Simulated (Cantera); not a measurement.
Input (Python, Cantera) and output of one run.

```python
import numpy as np
import cantera as ct

gas_names = """
    NO N2O
""".split()
cond_names = """
    NbO(s) NbO(L) Nb2O5(s) Nb2O5(L)
""".split()


def load(file, names, dense=False):
    # The tables refer to 1 bar. Condensed volumes are neglected.
    table = {s.name: s for s in ct.Species.list_from_file(file)}
    out = []
    for n in names:
        d = dict(table[n].input_data)
        d["thermo"] = dict(d["thermo"], **{"reference-pressure": 1e5})
        if dense:
            d["equation-of-state"] = {"model": "constant-volume", "density": "1e6 g/cm^3"}
        out.append(ct.Species.from_dict(d))
    return out


species = {s.name: s for s in load("nasa_gas.yaml", gas_names) + load("nasa_condensed.yaml", cond_names)}
# Each term lists the table entries of one substance; the one whose range holds T is used.
reactions = {
    '2 NbO + 6 NO(g) = Nb2O5 + 3 N2O(g)':
        [(-2, ['NbO(s)', 'NbO(L)']), (-6, ['NO']), (1, ['Nb2O5(s)', 'Nb2O5(L)']), (3, ['N2O'])],
}


def pick(names, T):
    return next(species[n] for n in names if species[n].thermo.min_temp <= T <= species[n].thermo.max_temp)


results = []
for label, terms in reactions.items():
    print(label)
    print("     T/K   dH/kJ  dS/(J/K)   dG/kJ   log10 K")
    for T in [300, 1673, 1723, 1773, 1823, 1873]:
        used = [(nu, pick(names, T)) for nu, names in terms]
        dH = sum(nu * s.thermo.h(T) for nu, s in used) / 1e6
        dS = sum(nu * s.thermo.s(T) for nu, s in used) / 1e3
        dG = dH - T * dS / 1e3
        logK = -dG * 1e6 / (ct.gas_constant * T * np.log(10))
        results.append((label, T, dH, dS, dG, logK, [s.name for _, s in used]))
        print(f"{T:8g} {dH:8.1f} {dS:8.1f} {dG:8.1f} {logK:8.2f}")
```

It prints:

```
2 NbO + 6 NO(g) = Nb2O5 + 3 N2O(g)
     T/K   dH/kJ  dS/(J/K)   dG/kJ   log10 K
     300  -1363.1   -559.2  -1195.3   208.12
    1673  -1325.4   -521.2   -453.5    14.16
    1723  -1323.9   -520.3   -427.4    12.96
    1773  -1322.5   -519.5   -401.4    11.83
    1823  -1214.5   -459.0   -377.7    10.82
    1873  -1210.2   -456.7   -354.8     9.90
```

Cantera with NASA thermochemical tables; ideal gases at 1 bar, condensed phases pure. NbO: taken at fixed stoichiometry. Condensed species are held in their standard states even where they would react or evaporate.
